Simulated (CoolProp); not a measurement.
CF3OCH3 (HFE-143m) along the isotherm 388.3 K: Z from the reference equation and from simpler models built on Tc = 377.9 K, pc = 3645 kPa, ω = 0.289; each cubic takes its own stable root.

The numbers come from the reference Helmholtz-energy equation of state, Akasaka 2012 in CoolProp.

```csv
p (kPa),phase,reference
17.3,gas,0.9984
26.9,gas,0.9975
41.9,gas,0.9961
65.3,gas,0.9940
102,gas,0.9905
158,gas,0.9853
246,gas,0.9770
384,gas,0.9639
597,gas,0.9432
930,gas,0.9097
1450,gas,0.8545
2260,gas,0.7586
3510,gas,0.5640
5470,supercritical,0.2501
```

Problem. How far does each simpler model (Redlich-Kwong, Soave-Redlich-Kwong) lie from the reference over these 14 states: mean and median of the absolute difference, and the worst?

Solution. 
- Redlich-Kwong: mean 2.4 %, median 0.2 %, worst +25.6 % at 388.3 K and 5470 kPa
- Soave-Redlich-Kwong: mean 3.0 %, median 0.2 %, worst +30.1 % at 388.3 K and 5470 kPa
